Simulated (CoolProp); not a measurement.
The fluid at 298.15 K and 2.6 MPa flows at 3.6 m/s in a round tube of 10 mm bore and 15 µm roughness, fully developed (64/Re and Nu = 3.66 if laminar; Colebrook and Gnielinski if turbulent). The same conditions are run with several fluids, on thermodynamics alone (safety and materials aside).

The numbers come from the reference Helmholtz-energy equation of state of each fluid (R407C: Lemmon 2003; benzene: Thol 2012; c-C4F8 (RC318): Platzer 1990; R1234ze(E): Thol 2016; toluene: Lemmon 2006) in CoolProp. The equations of Platzer and Polt are older, rougher fits. Blends and air are pseudo-pure fits.

| fluid | Reynolds number | Darcy friction factor | pressure drop (Pa/m) | heat-transfer coefficient (W/(m² K)) | mass flow (kg/h) |
|---|---|---|---|---|---|
| R407C | [?] | [?] | 16800 | 10600 | 1170 |
| benzene | 51200 | [?] | [?] | 5590 | 891 |
| c-C4F8 (RC318) | [?] | 0.0232 | 22800 | [?] | 1540 |
| R1234ze(E) | 215000 | 0.0227 | 17300 | 8620 | 1190 |
| toluene | 55200 | 0.0250 | 14000 | 5480 | 880 |

Q: Some entries are withheld; supply them.

A: 
- R407C, Reynolds number: 265000
- R407C, Darcy friction factor: 0.0226
- benzene, Darcy friction factor: 0.0253
- benzene, pressure drop (Pa/m): 14300
- c-C4F8 (RC318), Reynolds number: 142000
- c-C4F8 (RC318), heat-transfer coefficient (W/(m² K)): 6490

Transport values come from each fluid's own correlations; those of c-C4F8 (RC318), R1234ze(E) are estimates that may be off by 10 % or more.
